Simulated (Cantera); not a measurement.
**Stirred combustor or abatement burner**

A perfectly stirred reactor is fed with 6.43 % C2H4, 19.7 % O2, 73.9 % N2, equivalence ratio 0.98, at 10.0 bar; it is adiabatic with a 500 K inlet, and is followed from long to short residence time, starting on the burning branch (τ in s: 0.14, 0.057, 0.023, 0.0091, 0.0036, 0.0014, 0.00058, 0.00023, 9.2e-05, 3.7e-05, 1.5e-05).

Detailed kinetics in Cantera: GRI-Mech 3.0 (53 species, 325 reactions). GRI-Mech 3.0 was tuned for natural gas; its chemistry of ethylene as a main component is partial and can be far from experiment.

```csv
τ (s),T (K),x C2H4,x O2,x CH2,x HO2,x C2H
0.14,2526,8.24e-8,0.00934,6.95e-9,2.91e-6,1.93e-9
0.057,2526,2.01e-7,0.00945,1.70e-8,2.95e-6,4.72e-9
0.023,2525,4.92e-7,0.00969,4.18e-8,3.03e-6,1.15e-8
0.0091,2524,1.21e-6,0.0102,1.04e-7,3.19e-6,2.80e-8
0.0036,2518,2.92e-6,0.0110,2.54e-7,3.50e-6,6.61e-8
0.0014,2504,6.91e-6,0.0122,6.08e-7,4.09e-6,1.50e-7
0.00058,2477,1.47e-5,0.0140,1.30e-6,5.17e-6,2.98e-7
0.00023,2431,3.08e-5,0.0168,2.71e-6,7.43e-6,5.58e-7
9.2e-5,2366,6.22e-5,0.0203,5.25e-6,1.19e-5,9.66e-7
3.7e-5,2283,0.000128,0.0248,9.74e-6,2.03e-5,1.59e-6
1.5e-5,2180,0.000285,0.0309,1.81e-5,3.66e-5,2.53e-6
```
x: mole fraction; the columns are a selection and need not sum to one.
